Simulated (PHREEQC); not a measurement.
Part of a PHREEQC output (ion-association model, phreeqc.dat) (species under 1e-09 mol/kgw left out):

```
Initial solution 1.

-----------------------------Solution composition------------------------------

	Elements           Molality       Moles

	Cl                9.402e-01   9.402e-01
	K                 1.402e-01   1.402e-01
	N(-3)             9.400e-01   9.400e-01

----------------------------Description of solution----------------------------

                                       pH  =   9.074      Charge balance
                                       pe  =   4.000
    Specific Conductance (µS/cm,  18°C)  = 76875
                        Density (g/cm³)  =   1.01671
                               Volume (L)  =   1.03829
                        Activity of water  =   0.966
                 Ionic strength (mol/kgw)  =   9.403e-01
                       Mass of water (kg)  =   1.000e+00
                 Total alkalinity (eq/kg)  =   1.400e-01
                       Temperature (°C)  =  18.00
                  Electrical balance (eq)  =  -2.386e-14
 Percent error, 100*(Cat-|An|)/(Cat+|An|)  =  -0.00
                               Iterations  =   6
                                  Total H  = 1.146325e+02
                                  Total O  = 5.550623e+01

----------------------------Distribution of species----------------------------

                                               Log       Log       Log    mole V
   Species          Molality    Activity  Molality  Activity     Gamma  cm³/mol

   OH-             1.136e-05   6.664e-06    -4.945    -5.176    -0.232     -2.58
   H+              1.129e-09   8.436e-10    -8.947    -9.074    -0.127      0.00
   H2O             5.551e+01   9.657e-01     1.744    -0.015     0.000     18.04
Cl            9.402e-01
   Cl-             9.402e-01   5.782e-01    -0.027    -0.238    -0.211     18.64
K             1.402e-01
   K+              1.402e-01   8.500e-02    -0.853    -1.071    -0.217      9.58
N(-3)         9.400e-01
   NH4+            8.000e-01   4.271e-01    -0.097    -0.369    -0.273     18.30
   NH3             1.400e-01   1.738e-01    -0.854    -0.760     0.094     24.08

------------------------------Saturation indices-------------------------------

  Phase               SI** log IAP   log K(291 K,   1 atm)

  H2(g)           -26.18    -29.27   -3.08  H2
  H2O(g)           -1.70     -0.02    1.69  H2O
  NH3(g)           -2.71     -0.76    1.95  NH3
  O2(g)           -33.35    -36.19   -2.84  O2
  Sylvite          -2.17     -1.31    0.86  KCl

**For a gas, SI = log10(fugacity). Fugacity = pressure * phi / 1 atm.
  For ideal gases, phi = 1.
```

Q: What share of the N does its main species hold, and what mean charge does dissolved N carry?

A: NH4+ holds 85 % of the N; over all its species the charge per N is 0.85.

This is a speciation only: nothing precipitates in the calculation. The ionic strength is past about 0.7 mol/kgw, beyond the range of this activity model, so the values are rough. Rows of some solids may be left out of the saturation table. The pe isn't typed and stays at its default of 4, so the indices of metals, sulfur and redox gases mean little. Solids whose constants lack an enthalpy keep their 25 °C log K in the table.
